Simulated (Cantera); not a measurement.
A closed system holds: 1 mol Ti, 5.4 mol NH3, 50 mol CO, at 1300 Pa.

Method: chemical equilibrium by Gibbs-energy minimisation in Cantera with the NASA 1993 tables (ideal gas, pure condensed phases). Candidate condensed phases: C, C6H6, C7H8, C8H18, H2O, Ti, TiC, TiN, TiO, TiO2, Ti2O3, Ti3O5, Ti4O7; 139 gas species. Mutual solubility and eutectic melting of coexisting phases are not modelled. TiN, TiC: taken at fixed stoichiometry. Condensed phases not in the tables: solid solutions among these carbides, nitrides and lower oxides. Rates play no part.

x: gas mole fraction; n: condensed amount in mol.

```tsv
T (K)	x CO	x H2	x N2	x H	n C(graphite)	n Ti3O5(s)	n TiC(s)	n TiN(s)
1248	0.817	0.137	0.0457	1.52e-6	1.67	0.333	[?]	0
1348	0.829	0.134	0.0365	7.44e-6	0	0	0.000913	0.999
1448	0.829	0.134	0.0365	2.96e-5	0	0	0.000962	0.999
1548	0.829	0.134	0.0365	9.90e-5	0	0	0.000971	0.999
1648	0.829	0.134	0.0365	0.000286	0	0	0.000974	0.999
1748	0.829	0.134	0.0365	0.000733	0	0	0.000980	0.999
1848	0.828	0.133	0.0365	0.00170	0	0	0.00103	0.999
1948	0.828	0.132	0.0364	0.00360	0	0	[?]	0.998
2048	0.826	0.130	0.0364	0.00709	0	0	[?]	0.992
```

Question: Complete the blanks.

Answer: 
- 1248, n TiC(s): 0
- 1948, n TiC(s): 0.00144
- 2048, n TiC(s): 0.00404
